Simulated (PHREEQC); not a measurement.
0.021 g of hydrous ferric oxide (600 m²/g; 0.2 weak and 0.005 strong sites per Fe, Dzombak-Morel constants, diffuse double layer) in 1 kg of water with 0.001 mol/kgw of an inert sodium salt and 0.00062 mmol/kgw MgCl2 and 0.0082 mmol/kgw H3BO3, at 25 °C; the pH is set by adding NaOH or the inert anion's acid. Oxygen alone is held at its pressure in air (log pO2 = -0.68). No CO2 enters from the air. Nothing may precipitate in this run.

Base run: PHREEQC, ion-association model, wateq4f.dat. Each further column changes one thing. The table gives Mg sorbed (%).

| pH | base | no electrostatic term (-no_edl) | background salt from 0.001 to 0.0001 mol/kgw | oxide from 0.021 to 0.11 g/kgw | 0.00012 mol/kgw CuCl2 added |
|---|---|---|---|---|---|
| 4 | 0.0 | 0.0 | 0.0 | 0.0 | 0.0 |
| 4.67 | 0.0 | 0.0 | 0.0 | 0.0 | 0.0 |
| 5.33 | 0.0 | 0.0 | 0.0 | 0.0 | 0.0 |
| 6 | 0.0 | 0.0 | 0.0 | 0.0 | 0.0 |
| 6.67 | 0.0 | 0.1 | 0.0 | 0.1 | 0.0 |
| 7.33 | 0.3 | 1.1 | 0.3 | 1.5 | 0.0 |
| 8 | 5.8 | 7.3 | 6.3 | 24.4 | 0.0 |
| 8.67 | 55.6 | 23.1 | 58.3 | 87.1 | 0.5 |
| 9.33 | 96.0 | 38.1 | 96.5 | 99.3 | 9.8 |
| 10 | 99.8 | 43.6 | 99.8 | 100.0 | 69.0 |
| 10.67 | 100.0 | 42.0 | 100.0 | 100.0 | 97.7 |
| 11.33 | 100.0 | 32.3 | 100.0 | 100.0 | 99.8 |
| 12 | 100.0 | 15.3 | 100.0 | 100.0 | 100.0 |

 In at least one series the solution becomes supersaturated in solids that the run did not let form, among them Brucite. The database's constant for dissolved Cu(OH)2 is higher than later reviews accept.
